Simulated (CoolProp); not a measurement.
CHF3 (R23) at 348.92 K and 0.137 MPa is throttled through a valve to 0.0926 MPa with no heat exchange. Each further row changes one setting.

Values from CoolProp's reference Helmholtz-energy equation of state, Penoncello 2003.

```tsv
case	temperature change (K)	final density (kg/m³)
as stated	-0.4	2.25
outlet pressure 0.0278 MPa	-0.9	0.673
outlet pressure 0.12 MPa	-0.1	2.91
```
